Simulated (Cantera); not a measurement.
A freely propagating, adiabatic, planar premixed flame of C2H4 : O2 : N2 : CO2 = 1 : 2.14 : 8.06 : 0.49 (molar parts), equivalence ratio 1.4, unburnt at 625 K and 2.47 atm; multicomponent+Soret transport, grid criteria slope 0.08 and curve 0.16, no radiation.

Computed with Cantera and GRI-Mech 3.0 (53 species, 325 reactions). GRI-Mech 3.0 was tuned for natural gas; its chemistry of ethylene as a main component is partial and can be far from experiment. Burning velocities carry a grid error of a few per cent, more on coarse grids.

x: mole fraction of selected species; z is measured from the peak of heat release.

```json
[
 {"z (mm)": "-0.313", "T (K)": "625", "u (m/s)": "2.04", "x C2H4": "0.0855", "x O2": "0.183", "x CO2": "0.0419", "x NO": "<1e-8", "x H2O2": "4.44e-8", "x CH2CO": "<1e-8"},
 {"z (mm)": "-0.209", "T (K)": "625", "u (m/s)": "2.05", "x C2H4": "0.0854", "x O2": "0.183", "x CO2": "0.0419", "x NO": "<1e-8", "x H2O2": "5.26e-7", "x CH2CO": "1.21e-7"},
 {"z (mm)": "-0.157", "T (K)": "628", "u (m/s)": "2.06", "x C2H4": "0.0852", "x O2": "0.182", "x CO2": "0.0418", "x NO": "<1e-8", "x H2O2": "3.44e-6", "x CH2CO": "1.27e-6"},
 {"z (mm)": "-0.104", "T (K)": "643", "u (m/s)": "2.12", "x C2H4": "0.0846", "x O2": "0.180", "x CO2": "0.0419", "x NO": "2.14e-8", "x H2O2": "2.28e-5", "x CH2CO": "1.47e-5"},
 {"z (mm)": "-0.0522", "T (K)": "861", "u (m/s)": "2.88", "x C2H4": "0.0748", "x O2": "0.159", "x CO2": "0.0431", "x NO": "6.16e-7", "x H2O2": "0.000209", "x CH2CO": "0.000642"},
 {"z (mm)": "-0.0261", "T (K)": "1238", "u (m/s)": "4.23", "x C2H4": "0.0513", "x O2": "0.121", "x CO2": "0.0457", "x NO": "2.77e-6", "x H2O2": "0.000237", "x CH2CO": "0.00306"},
 {"z (mm)": "0", "T (K)": "1648", "u (m/s)": "5.78", "x C2H4": "0.0209", "x O2": "0.0751", "x CO2": "0.0504", "x NO": "8.01e-6", "x H2O2": "2.27e-5", "x CH2CO": "0.00448"},
 {"z (mm)": "0.0261", "T (K)": "1935", "u (m/s)": "6.90", "x C2H4": "?", "x O2": "?", "x CO2": "?", "x NO": "?", "x H2O2": "?", "x CH2CO": "?"},
 {"z (mm)": "0.0522", "T (K)": "2089", "u (m/s)": "7.49", "x C2H4": "0.000407", "x O2": "0.0210", "x CO2": "0.0622", "x NO": "3.55e-5", "x H2O2": "4.92e-7", "x CH2CO": "0.000434"},
 {"z (mm)": "0.104", "T (K)": "2174", "u (m/s)": "7.78", "x C2H4": "?", "x O2": "?", "x CO2": "?", "x NO": "?", "x H2O2": "?", "x CH2CO": "?"},
 {"z (mm)": "0.209", "T (K)": "2213", "u (m/s)": "7.88", "x C2H4": "<1e-8", "x O2": "0.00329", "x CO2": "0.0821", "x NO": "8.49e-5", "x H2O2": "1.55e-7", "x CH2CO": "<1e-8"},
 {"z (mm)": "0.418", "T (K)": "2255", "u (m/s)": "8.01", "x C2H4": "<1e-8", "x O2": "0.00221", "x CO2": "0.0847", "x NO": "9.44e-5", "x H2O2": "1.18e-7", "x CH2CO": "<1e-8"},
 {"z (mm)": "0.836", "T (K)": "2299", "u (m/s)": "8.14", "x C2H4": "<1e-8", "x O2": "0.00132", "x CO2": "0.0858", "x NO": "0.000103", "x H2O2": "8.18e-8", "x CH2CO": "<1e-8"}
]
```

Question: Some entries are withheld; supply them.

Answer: 
- 0.0261, x C2H4: 0.00419
- 0.0261, x O2: 0.0408
- 0.0261, x CO2: 0.0561
- 0.0261, x NO: 1.90e-5
- 0.0261, x H2O2: 1.54e-6
- 0.0261, x CH2CO: 0.00201
- 0.104, x C2H4: 1.03e-6
- 0.104, x O2: 0.00712
- 0.104, x CO2: 0.0733
- 0.104, x NO: 6.49e-5
- 0.104, x H2O2: 2.04e-7
- 0.104, x CH2CO: 8.38e-6
